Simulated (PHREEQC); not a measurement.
Na2CO3 is added in steps, without added water, to 1 kg of water holding 0.87 mmol/kgw Na2HAsO4 and 2.1 mmol/kgw CuSO4, at 25 °C. O2 is buffered at 0.21 atm. The system is closed to CO2. Solids allowed: Cu(OH)2, Malachite, Brochantite, Antlerite, Cu3(AsO4)2:6w, Mirabilite, Chalcanthite, Nahcolite, Natron. Others were left out.

Base run: PHREEQC, ion-association model, wateq4f.dat. Each further column changes one thing. The table gives pH.

| Na2CO3 added (mol) | base | Na2HAsO4 from 0.00087 to 0.0013 mol/kgw | no solid may form |
|---|---|---|---|
| 0 | 4.64 | 4.63 | 6.36 |
| 0.000525 | 5.28 | 5.30 | 6.62 |
| 0.00105 | 5.59 | 6.10 | 6.83 |
| 0.001575 | 6.18 | 6.65 | 7.04 |
| 0.0021 | 6.64 | 6.90 | 7.25 |
| 0.002625 | 7.20 | 7.37 | 7.49 |
| 0.00315 | 8.45 | 8.50 | 7.77 |
| 0.003675 | 9.43 | 9.43 | 8.16 |
| 0.0042 | 9.52 | 9.52 | 8.77 |
| 0.004725 | 9.59 | 9.59 | 9.26 |
| 0.00525 | 9.65 | 9.64 | 9.52 |
| 0.005775 | 9.69 | 9.69 | 9.67 |
| 0.0063 | 9.77 | 9.76 | 9.78 |

The database has no arsenate complexes of Cu. The database's constant for dissolved Cu(OH)2 is higher than later reviews accept. In at least one series the solution becomes supersaturated in solids that the run did not let form, among them Cu(OH)2, Malachite, Brochantite, Antlerite, Cu3(AsO4)2:6w.
